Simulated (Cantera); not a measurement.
Input: 1 mol CCl4, at 2725 K and 10000 Pa.

Equilibrium computed with Cantera from the NASA thermochemical tables; the gas is ideal and each condensed phase is pure. Candidate condensed phases: C; 14 gas species. The tables' values for CCl are old estimates; treat these amounts as uncertain. Kinetics and transport are ignored.

Base state: Cl 0.997, Cl2 0.00306, C3 0.000122, C2Cl2 5.82e-5, C 2.84e-5, CCl 1.60e-5, C2 1.18e-5 (mole fractions); condensed: C(graphite).

**Question.** What changes in the equilibrium state with this change: CCl4 replaced by CF4?

**Answer.** 
```json
[
 {"species": "F", "before": "0", "after": "0.638"},
 {"species": "CF2", "before": "0", "after": "0.297"},
 {"species": "CF4", "before": "0", "after": "0.0422"},
 {"species": "Cl", "before": "0.997", "after": "0"},
 {"species": "CF3", "before": "0", "after": "0.0124"},
 {"species": "CF", "before": "0", "after": "0.0107"},
 {"species": "Cl2", "before": "0.00306", "after": "0"},
 {"species": "C2Cl2", "before": "5.82e-5", "after": "0"},
 {"species": "C2F2", "before": "0", "after": "1.92e-5"},
 {"species": "C(graphite), mol", "before": "0.998", "after": "0"}
]
```
Gases not in the tables: C2F6 and larger saturated fluorocarbons.

**Question.** What changes in the equilibrium state with this change: temperature from 2725 K to 3348.15 K?

**Answer.** 
```
species             before     after
----------------  --------  --------
Cl                   0.997     0.916
C3                0.000122    0.0636
C                  2.84e-5   0.00890
C5                 8.94e-7   0.00245
C4                 1.75e-7  0.000477
C(graphite), mol     0.998         0
```

**Question.** What changes in the equilibrium state with this change: temperature from 2725 K to 2848 K?

**Answer.** 
| species | before | after |
|---|---|---|
| Cl | 0.997 | 0.997 |
| Cl2 | 0.00306 | 0.00188 |
| C3 | 0.000122 | 0.000564 |
| C2 | 1.18e-5 | 5.56e-5 |
| C | 2.84e-5 | 0.000110 |
| CCl | 1.60e-5 | 3.20e-5 |
| C2Cl2 | 5.82e-5 | 5.31e-5 |
| C(graphite), mol | 0.998 | 0.992 |
